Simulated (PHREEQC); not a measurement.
Part of a PHREEQC output (ion-association model, phreeqc.dat) (species under 1e-09 mol/kgw left out):

```
Initial solution 1.

-----------------------------Solution composition------------------------------

	Elements           Molality       Moles

	F                 3.160e-01   3.160e-01
	K                 2.900e-01   2.900e-01

----------------------------Description of solution----------------------------

                                       pH  =   4.271      Charge balance
                                       pe  =   4.000
    Specific Conductance (µS/cm,  20°C)  = 24737
                        Density (g/cm³)  =   1.01264
                               Volume (L)  =   1.00467
                        Activity of water  =   0.990
                 Ionic strength (mol/kgw)  =   2.901e-01
                       Mass of water (kg)  =   1.000e+00
                 Total alkalinity (eq/kg)  =  -2.600e-02
                       Temperature (°C)  =  20.00
                  Electrical balance (eq)  =  -1.269e-11
 Percent error, 100*(Cat-|An|)/(Cat+|An|)  =  -0.00
                               Iterations  =   6
                                  Total H  = 1.110384e+02
                                  Total O  = 5.550622e+01

----------------------------Distribution of species----------------------------

                                               Log       Log       Log    mole V
   Species          Molality    Activity  Molality  Activity     Gamma  cm³/mol

   H+              6.831e-05   5.361e-05    -4.166    -4.271    -0.105      0.00
   H2O             5.551e+01   9.899e-01     1.744    -0.004     0.000     18.05
F             3.160e-01
   F-              2.771e-01   1.880e-01    -0.557    -0.726    -0.168     -0.93
   HF2-            1.300e-02   9.567e-03    -1.886    -2.019    -0.133     22.27
   HF              1.294e-02   1.383e-02    -1.888    -1.859     0.029     12.26
K             2.900e-01
   K+              2.900e-01   1.988e-01    -0.538    -0.702    -0.164      9.24

------------------------------Saturation indices-------------------------------

  Phase               SI** log IAP   log K(293 K,   1 atm)

  H2(g)           -16.58    -19.67   -3.09  H2
  H2O(g)           -1.64     -0.00    1.63  H2O
  O2(g)           -51.84    -54.69   -2.85  O2

**For a gas, SI = log10(fugacity). Fugacity = pressure * phi / 1 atm.
  For ideal gases, phi = 1.
```

Q: What share of the F does its main species hold, and what mean charge does dissolved F carry?

A: F- holds 88 % of the F; over all its species the charge per F is -0.92.

This is a speciation only: nothing precipitates in the calculation. Rows of some solids may be left out of the saturation table. The pe isn't typed and stays at its default of 4, so the indices of metals, sulfur and redox gases mean little. The printed conductance leaves out ions that have no diffusion coefficient in the database.
